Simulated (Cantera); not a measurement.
Charge: 1 mol CF4, 0.75 mol H2, equilibrated at 2627 °C and 7.50 Torr.

Cantera equilibrium calculation (NASA polynomials, part measured and part estimated; ideal gas, pure solids and liquids). Candidate condensed phases: C, C6H6, C7H8, C8H18; 95 gas species. The numbers say what is thermodynamically allowed, not how fast it happens.

Base state: F 0.530, HF 0.374, CF 0.0494, CF2 0.0283, C3 0.0103, H 0.00478, C 0.00189, C2 0.00103 (mole fractions); condensed: C(graphite).

Task: What changes in the equilibrium state with this change: CF4 replaced by CHF3?

Result: 
| species | before | after |
|---|---|---|
| HF | 0.374 | 0.766 |
| F | 0.530 | 0.170 |
| H | 0.00478 | 0.0305 |
| CF | 0.0494 | 0.0159 |
| CF2 | 0.0283 | 0.00291 |
| C3 | 0.0103 | 0.0103 |
| C2H2 (acetylene) | 7.97e-7 | 3.25e-5 |
| H2 | 1.73e-5 | 0.000705 |
| CF3 | 3.71e-5 | 1.23e-6 |
| C(graphite), mol | 0.550 | 0.827 |
